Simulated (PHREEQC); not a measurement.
Part of a PHREEQC output (ion-association model, phreeqc.dat) (species under 1e-09 mol/kgw left out):

```
Initial solution 1.

-----------------------------Solution composition------------------------------

	Elements           Molality       Moles

	Na                2.862e-01   2.862e-01
	P                 1.400e-01   1.400e-01
	S(6)              6.200e-03   6.200e-03

----------------------------Description of solution----------------------------

                                       pH  =   8.007      Charge balance
                                       pe  =   4.000
    Specific Conductance (µS/cm,  25°C)  = 17088
                        Density (g/cm³)  =   1.01546
                               Volume (L)  =   1.00508
                        Activity of water  =   0.993
                 Ionic strength (mol/kgw)  =   3.934e-01
                       Mass of water (kg)  =   1.000e+00
                 Total alkalinity (eq/kg)  =   1.338e-01
                       Temperature (°C)  =  25.00
                  Electrical balance (eq)  =   8.038e-10
 Percent error, 100*(Cat-|An|)/(Cat+|An|)  =   0.00
                               Iterations  =   7
                                  Total H  = 1.111586e+02
                                  Total O  = 5.609102e+01

----------------------------Distribution of species----------------------------

                                               Log       Log       Log    mole V
   Species          Molality    Activity  Molality  Activity     Gamma  cm³/mol

   OH-             1.566e-06   1.021e-06    -5.805    -5.991    -0.186     -3.12
   H+              1.274e-08   9.843e-09    -7.895    -8.007    -0.112      0.00
   H2O             5.551e+01   9.929e-01     1.744    -0.003     0.000     18.07
Na            2.862e-01
   Na+             2.698e-01   1.947e-01    -0.569    -0.711    -0.142     -0.72
   NaHPO4-         1.497e-02   1.056e-02    -1.825    -1.976    -0.151     61.56
   NaSO4-          1.476e-03   1.042e-03    -2.831    -2.982    -0.151     19.30
P             1.400e-01
   HPO4-2          1.187e-01   2.782e-02    -0.925    -1.556    -0.630      8.96
   NaHPO4-         1.497e-02   1.056e-02    -1.825    -1.976    -0.151     61.56
   H2PO4-          6.250e-03   4.410e-03    -2.204    -2.356    -0.151     34.22
   PO4-3           4.824e-05   1.274e-06    -4.317    -5.895    -1.578    -18.57
   H3PO4           5.838e-09   6.391e-09    -8.234    -8.194     0.039     47.41
S(6)          6.200e-03
   SO4-2           4.724e-03   1.067e-03    -2.326    -2.972    -0.646     16.76
   NaSO4-          1.476e-03   1.042e-03    -2.831    -2.982    -0.151     19.30
   HSO4-           1.398e-09   1.021e-09    -8.854    -8.991    -0.136     40.80

------------------------------Saturation indices-------------------------------

  Phase               SI** log IAP   log K(298 K,   1 atm)

  H2(g)           -24.06    -27.16   -3.10  H2
  H2O(g)           -1.51     -0.00    1.50  H2O
  O2(g)           -35.17    -38.06   -2.89  O2

**For a gas, SI = log10(fugacity). Fugacity = pressure * phi / 1 atm.
  For ideal gases, phi = 1.
```

Q: What share of the S does its main species hold, and what mean charge does dissolved S carry?

A: SO4-2 holds 76 % of the S; over all its species the charge per S is -1.76.

Precipitation was switched off in this run. Complexes and solids missing from the database can't appear. Rows of some solids may be left out of the saturation table. The pe isn't typed and stays at its default of 4, so the indices of metals, sulfur and redox gases mean little. The printed conductance leaves out ions that have no diffusion coefficient in the database.
